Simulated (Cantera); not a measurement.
## Equilibrium for roasting and sulfation: FeS + O2 + H2O + SO3

A closed system holds: 1 mol FeS, 6.5 mol O2, 0.096 mol H2O, 0.18 mol SO3.

Equilibrium computed with Cantera from the NASA thermochemical tables; the gas is ideal and each condensed phase is pure. Candidate condensed phases: Fe, FeO, Fe(OH)2, Fe(OH)3, FeS, FeSO4, FeS2, Fe2O3, Fe2(SO4)3, Fe3O4, H2O, H2SO4, S; 22 gas species. Mutual solubility and eutectic melting of coexisting phases are not modelled. Kinetics and transport are ignored.

### Question
Map the stable condensed phases over T = 652, 752, 852, 952, 1052, 1152, 1252, 1352, 1452, 1552 °C and P in Pa = 1000, 2600, 6700, 17000, 45000, 120000, 300000, 770000, 2000000.

### Answer
```
T in °C \ P in Pa
            1000    2600    6700   17000   45000  120000  300000  770000 2000000
   1552        A       A       A       A       A       A       A       B       B
   1452        A       A       A       A       A       B       B       B       B
   1352        A       A       A       B       B       B       B       B       B
   1252        A       B       B       B       B       B       B       B       B
   1152        B       B       B       B       B       B       B       B       B
   1052        B       B       B       B       B       B       B       B       B
    952        B       B       B       B       B       B       B       B       B
    852        B       B       B       B       B       B       B       B       B
    752        B       B       B       B       B       B       B       C       C
    652        B       B       B       B       C       C       C       C       C
```
A: Fe3O4; B: Fe2O3; C: Fe2O3 + Fe2(SO4)3.
